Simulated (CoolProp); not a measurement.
A single-stage vapour-compression cycle with the fluid: evaporating at 273.15 K (dew point), condensing at 327.15 K (bubble point), superheat 5 K, subcooling 0 K, compressor efficiency 0.75, no pressure losses. The same conditions are run with several fluids, on thermodynamics alone (safety and materials aside).

Values from CoolProp's reference Helmholtz-energy equation of state of each fluid (fluoroethane (R161): Wu 2012; R125: Lemmon 2005; R141b: Lemmon 2006; isopentane: Lemmon 2006; R1234ze(E): Thol 2016; isobutene: Lemmon 2005).

```json
[
 {"fluid": "fluoroethane (R161)", "cooling COP": "2.84", "pressure ratio": "4.34", "discharge temperature (K)": "364.6", "refrigerating effect (kJ/kg)": "260", "volumetric capacity (kJ/m³)": "2600"},
 {"fluid": "R125", "cooling COP": "1.99", "pressure ratio": "4.14", "discharge temperature (K)": "340.7", "refrigerating effect (kJ/kg)": "59.6", "volumetric capacity (kJ/m³)": "2430"},
 {"fluid": "R141b", "cooling COP": "3.17", "pressure ratio": "7.35", "discharge temperature (K)": "354.0", "refrigerating effect (kJ/kg)": "179", "volumetric capacity (kJ/m³)": "258"},
 {"fluid": "isopentane", "cooling COP": "2.98", "pressure ratio": "6.68", "discharge temperature (K)": "332.1", "refrigerating effect (kJ/kg)": "248", "volumetric capacity (kJ/m³)": "272"},
 {"fluid": "R1234ze(E)", "cooling COP": "2.71", "pressure ratio": "5.09", "discharge temperature (K)": "338.5", "refrigerating effect (kJ/kg)": "113", "volumetric capacity (kJ/m³)": "1290"},
 {"fluid": "isobutene", "cooling COP": "2.95", "pressure ratio": "5.10", "discharge temperature (K)": "341.8", "refrigerating effect (kJ/kg)": "263", "volumetric capacity (kJ/m³)": "887"}
]
```
